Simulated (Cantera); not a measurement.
**Ignition delay**

Mixture: 6.37 % C2H4, 19.7 % O2, 73.9 % N2, equivalence ratio 0.97, at 17.0 bar, adiabatic and at constant volume. Ignition delay is the time to a rise of 400 K.

Model: GRI-Mech 3.0 (53 species, 325 reactions), integrated in Cantera. GRI-Mech 3.0 was tuned for natural gas; its chemistry of ethylene as a main component is partial and can be far from experiment. The pressure lies above the range GRI-Mech 3.0 was tuned for (to about 10 atm).

| T0 (K) | delay (ms) |
|---|---|
| 1025 | 31.1 |
| 1100 | 8.65 |
| 1175 | 1.82 |
| 1250 | 0.337 |
| 1325 | 0.0704 |
| 1400 | 0.0176 |

```json
{
  "apparent activation energy between 1250 and 1400 K": "290 kJ/mol"
}
```
